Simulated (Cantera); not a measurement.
Input: 1 mol HF, 0.47 mol SO₂, 2 mol O₂, equilibrated at 723.15 K and 42000 Torr.

Equilibrium computed with Cantera from the NASA thermochemical tables; the gas is ideal and each condensed phase is pure. Candidate condensed phases: H₂O, H₂SO₄, S; 43 gas species. The ideal-gas law is rough above about 30 bar. Kinetics and transport are ignored.

Base state: O₂ 0.609, HF 0.216, HSO₃F 0.0846, SO₃ 0.0465, SO₂F₂ 0.0216, H₂O 0.0122, H₂SO₄ 0.00939, H₂F₂ 0.000402 (mole fractions); condensed: gas only.

Problem. What changes in the equilibrium state with this change: temperature from 723.15 K to 2873 K?

Solution. 
```tsv
species	before	after
O₂	0.609	0.567
HF	0.216	0.280
SO₂	4.79e-5	0.133
HSO₃F	0.0846	1.27e-7
SO₂F₂	0.0216	3.28e-6
SO₃	0.0465	0.000784
H₂O	0.0122	0.00184
H₂SO₄	0.00939	<1e-9
O	<1e-9	0.00723
```

Problem. What changes in the equilibrium state with this change: O₂ from 2 to 9.6 mol?

Solution. 
| species | before | after |
|---|---|---|
| O₂ | 0.609 | 0.882 |
| HF | 0.216 | 0.0707 |
| SO₃ | 0.0465 | 0.0241 |
| HSO₃F | 0.0846 | 0.0143 |
| SO₂F₂ | 0.0216 | 0.00451 |
| H₂O | 0.0122 | 0.00323 |
| H₂F₂ | 0.000402 | 4.29e-5 |
| H₂SO₄ | 0.00939 | 0.00129 |
| SO₂ | 4.79e-5 | 2.06e-5 |
